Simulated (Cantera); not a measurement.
A perfectly stirred reactor is fed with 0.337 % C₂H₄, 0.456 % O₂, 99.2 % N₂, at 1.30 bar; it is held at 1448 K, and followed from long to short residence time.

Computed with Cantera and GRI-Mech 3.0 (53 species, 325 reactions). GRI-Mech 3.0 was tuned for natural gas; its chemistry of ethylene as a main component is partial and can be far from experiment.

**Question.** Predict: x(C₂H₄) at τ = 8.00 s; x(O₂) at τ = 8.00 s; x(O) at τ = 8.00 s; x(H₂O) at τ = 8.00 s; x(C₂H₄) at τ = 52.0 ms; x(O₂) at τ = 52.0 ms; x(O) at τ = 52.0 ms; x(H₂O) at τ = 52.0 ms.

**Answer.** 
```
Property                  Result
----------------------  --------
x(C₂H₄) at τ = 8.00 s    1.52e-5
x(O₂) at τ = 8.00 s      4.71e-5
x(O) at τ = 8.00 s       1.76e-9
x(H₂O) at τ = 8.00 s     0.00300
x(C₂H₄) at τ = 52.0 ms  0.000122
x(O₂) at τ = 52.0 ms    0.000351
x(O) at τ = 52.0 ms      2.05e-7
x(H₂O) at τ = 52.0 ms    0.00302
```
